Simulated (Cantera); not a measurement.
Input: 1 mol Si, 0.04 mol H2O, a varied amount of H2, at 548 Torr.

Cantera equilibrium calculation (NASA polynomials, part measured and part estimated; ideal gas, pure solids and liquids). Candidate condensed phases: H2O, Si, SiO2; 18 gas species. Mutual solubility and eutectic melting of coexisting phases are not modelled. The tables hold silica as quartz up to 1696 K and as liquid above; real silica turns to tridymite and cristobalite and melts near 1996 K. Gases not in the tables: Si(OH)4. Equilibrium is a limit: real reactors are often held back by kinetics, nucleation or transport.

### Question
What condenses at these points (T in °C, n(H2) in mol): (1402, 4.7); (702, 17); (1402, 13); (802, 6.8); (702, 26)?

### Answer
| T (°C) | n(H2) in mol | condensed phases | Si condensed (%) |
|---|---|---|---|
| 1402 | 4.7 | Si | 96.0 |
| 702 | 17 | Si + SiO2 | 100.0 |
| 1402 | 13 | Si | 96.0 |
| 802 | 6.8 | Si + SiO2 | 100.0 |
| 702 | 26 | Si + SiO2 | 100.0 |
